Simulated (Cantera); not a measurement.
Equilibrium for fluorocarbon and chlorocarbon gases: CCl4 + CH4 + H2

A closed system holds: 1 mol CCl4, a varied amount of CH4, 0.068 mol H2, held at 1600 °C and 10.0 Torr.

These are equilibrium values from Cantera (NASA tables, ideal gas, pure condensed phases), not measurements of a reactor. Candidate condensed phases: C, C6H6, C7H8, C8H18; 91 gas species. The numbers say what is thermodynamically allowed, not how fast it happens.

```json
[
 {"n(CH4) (mol)": "0.2", "x HCl": "0.242", "x Cl": "0.722", "x H2": "2.02e-6", "x Cl2": "0.0359", "n C(graphite)": "1.20"},
 {"n(CH4) (mol)": "0.27", "x HCl": "0.313", "x Cl": "0.657", "x H2": "4.07e-6", "x Cl2": "0.0298", "n C(graphite)": "1.27"},
 {"n(CH4) (mol)": "0.37", "x HCl": "0.413", "x Cl": "0.565", "x H2": "9.57e-6", "x Cl2": "0.0220", "n C(graphite)": "1.37"},
 {"n(CH4) (mol)": "0.5", "x HCl": "0.541", "x Cl": "0.445", "x H2": "2.65e-5", "x Cl2": "0.0137", "n C(graphite)": "1.50"},
 {"n(CH4) (mol)": "0.69", "x HCl": "0.727", "x Cl": "0.268", "x H2": "0.000132", "x Cl2": "0.00495", "n C(graphite)": "1.69"},
 {"n(CH4) (mol)": "0.95", "x HCl": "0.950", "x Cl": "0.0383", "x H2": "0.0110", "x Cl2": "0.000101", "n C(graphite)": "1.95"},
 {"n(CH4) (mol)": "1.3", "x HCl": "0.843", "x Cl": "0.00934", "x H2": "0.146", "x Cl2": "6.02e-6", "n C(graphite)": "2.30"}
]
```
x: gas mole fraction; n: condensed amount in mol.

From 0.2 mol CH4 to 1.3 mol CH4 the condensed part is C(graphite). The main C-bearing gas is C2Cl2 at 0.2 mol CH4 and C2H2 (acetylene) at 1.3 mol CH4.
